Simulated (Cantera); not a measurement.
Input (Python, Cantera):

```python
import numpy as np
import cantera as ct

gas = ct.Solution("gri30.yaml")
gas.TPX = 1525, 740000, {'C2H6': 0.0054, 'O2': 0.018, 'N2': 1}
reactor = ct.IdealGasConstPressureReactor(gas, energy="off", clone=False)
net = ct.ReactorNet([reactor])
net.rtol, net.atol = 1e-08, 1e-18
show = ['C2H6', 'O2', 'C2H2', 'CH3', 'H2O2', 'NO', 'CH2']
times = np.geomspace(2e-05, 50, 13)

steps = ct.SolutionArray(gas, extra=["t"])
rows = []
print(f"{'t/s':>10s}{'T/K':>9s}{'P/Pa':>11s}" + "".join(f"{s:>11s}" for s in show))
for t in times:
    while net.time < t:
        t_next = net.step()
        steps.append(gas.state, t=t_next)
    rows.append([np.interp(t, steps.t, y) for y in (steps.T, steps.P, *steps(*show).X.T)])
    print(f"{t:10.3e}{rows[-1][0]:9.1f}{rows[-1][1]:11.4g}" + "".join(f"{x:11.3e}" for x in rows[-1][2:]))
rate = np.gradient(steps.T, steps.t)
print("integrator steps:", len(steps.t))
if steps.T.max() > steps.T[0] + 200:
    print(f"time of steepest temperature rise: {steps.t[rate.argmax()]:.4e} s")
gas.TPX = 1525, 740000, {'C2H6': 0.0054, 'O2': 0.018, 'N2': 1}
gas.equilibrate("TP")
print(f"equilibrium (TP): T = {gas.T:.1f} K  " + "  ".join(f"{s} {gas[s].X[0]:.3e}" for s in show))
```

Output:

```
       t/s      T/K       P/Pa       C2H6         O2       C2H2        CH3       H2O2         NO        CH2
 2.000e-05   1525.0    7.4e+05  3.417e-03  1.702e-02  2.623e-05  1.959e-04  4.288e-07  1.693e-09  5.135e-07
 6.826e-05   1525.0    7.4e+05  2.126e-05  9.888e-03  4.535e-04  1.056e-04  2.391e-07  2.750e-07  4.819e-06
 2.330e-04   1525.0    7.4e+05  6.522e-23  1.470e-03  2.140e-18  1.964e-13  1.894e-07  5.525e-06  1.404e-14
 7.953e-04   1525.0    7.4e+05  2.586e-25  2.335e-04  1.098e-19  5.191e-15  3.896e-08  6.396e-06  4.105e-16
 2.714e-03   1525.0    7.4e+05  2.497e-26  2.011e-05  6.210e-20  7.762e-16  3.159e-09  6.505e-06  2.079e-17
 9.265e-03   1525.0    7.4e+05  4.522e-27  1.579e-06  5.112e-20  1.412e-16  1.404e-10  6.472e-06  8.747e-19
 3.162e-02   1525.0    7.4e+05  1.016e-27  1.788e-07  4.148e-20  3.587e-17  7.338e-12  6.419e-06  5.760e-20
 1.079e-01   1525.0    7.4e+05  2.805e-28  2.409e-08  3.408e-20  1.507e-17  6.403e-13  6.361e-06  1.184e-20
 3.684e-01   1525.0    7.4e+05  1.587e-28  1.679e-09  2.619e-20  1.734e-17  2.467e-13  6.267e-06  9.375e-21
 1.257e+00   1525.0    7.4e+05  1.640e-28  5.430e-10  1.319e-20  3.119e-17  2.373e-13  6.000e-06  1.142e-20
 4.292e+00   1525.0    7.4e+05  1.378e-28  5.315e-10  4.163e-21  3.372e-17  2.325e-13  5.281e-06  1.050e-20
 1.465e+01   1525.0    7.4e+05  9.563e-29  5.164e-10  2.732e-21  2.823e-17  2.263e-13  3.913e-06  8.678e-21
 5.000e+01   1525.0    7.4e+05  7.515e-29  5.076e-10  2.182e-21  2.500e-17  2.228e-13  2.205e-06  7.495e-21
integrator steps: 2554
equilibrium (TP): T = 1525.0 K  C2H6 7.325e-29  O2 5.043e-10  C2H2 1.977e-21  CH3 2.482e-17  H2O2 2.214e-13  NO 7.554e-08  CH2 7.263e-21
```

Detailed kinetics in Cantera: GRI-Mech 3.0 (53 species, 325 reactions). The temperature is held fixed by assumption; the heat of reaction is taken as removed at once.
